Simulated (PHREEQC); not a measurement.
Make-up at 25 °C: 0.0013 mol/kgw KOH. Closed to the air; pH follows from the charge balance.

Model: ion-association model, wateq4f.dat, run in PHREEQC.

```tsv
quantity	before	after
pH	11.10	9.08
ionic strength (mol/kgw)	0.00130	0.00388
```

### Question
Name the change that produced these shifts.
(A) 7.1e-05 mol/kgw Cu(NO3)2 added
(B) KOH replaced by K2HPO4 at the same molality
(C) 0.0017 mol/kgw NaAsO2 added
(D) KOH from 0.0013 to 0.00013 mol/kgw
(E) KOH replaced by KF at the same molality

### Answer
B, KOH replaced by K2HPO4 at the same molality

This is a speciation only: nothing precipitates in the calculation. H3PO4, which wateq4f.dat lacks, is added to it with the constant of phreeqc.dat.
